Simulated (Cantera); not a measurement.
Charge: 1 mol Si, 0.077 mol N₂O, 190 mol H₂, a varied amount of CO₂, equilibrated at 240 Pa.

Equilibrium computed with Cantera from the NASA thermochemical tables; the gas is ideal and each condensed phase is pure. Candidate condensed phases: C, C₆H₆, C₇H₈, C₈H₁₈, H₂O, Si, SiC, SiO₂, Si₂N₂O, Si₃N₄; 151 gas species. Mutual solubility and eutectic melting of coexisting phases are not modelled. The tables hold silica as quartz up to 1696 K and as liquid above; real silica turns to tridymite and cristobalite and melts near 1996 K. Kinetics and transport are ignored.

Stable condensed phases, one row left out:

```
T in °C \ n(CO₂) in mol
         0.013 0.019 0.027 0.038 0.054 0.078  0.11  0.16  0.23  0.32  0.46  0.66  0.95
   1452      A     A     A     A     A     A     A     A     A     B     B     B     C
   1377      A     A     A     A     A     A     A     A     A     B     B     B     C
   1302      A     A     A     A     A     A     A     A     A     A     B     B     C
   1227      A     A     A     A     A     A     A     A     A     B     B     B     D
   1152      A     E     E     E     E     E     E     E     E     F     F     F     D
   1002      E     E     E     E     E     E     E     E     G     G     H     H     H
    927      E     E     G     G     G     G     G     G     G     G     H     H     H
    852      G     G     G     G     G     G     G     G     G     G     H     H     I
    777      G     G     G     G     G     G     G     G     G     G     H     I     J
    702      G     G     G     G     G     G     G     G     G     G     I     I     J
```

A: Si + SiC; B: SiC; C: gas only; D: SiO₂; E: Si + SiC + Si₂N₂O; F: SiC + Si₂N₂O; G: Si + SiC + SiO₂ + Si₂N₂O; H: SiC + SiO₂ + Si₂N₂O; I: C + SiC + SiO₂ + Si₂N₂O; J: C + SiO₂ + Si₂N₂O.

Q: Give the row for 1077 °C.

A: 0.013: Si + SiC + Si₂N₂O; 0.019: Si + SiC + Si₂N₂O; 0.027: Si + SiC + Si₂N₂O; 0.038: Si + SiC + Si₂N₂O; 0.054: Si + SiC + Si₂N₂O; 0.078: Si + SiC + Si₂N₂O; 0.11: Si + SiC + Si₂N₂O; 0.16: Si + SiC + Si₂N₂O; 0.23: Si + SiC + Si₂N₂O; 0.32: SiC + Si₂N₂O; 0.46: SiC + Si₂N₂O; 0.66: SiC + SiO₂ + Si₂N₂O; 0.95: SiC + SiO₂ + Si₂N₂O.
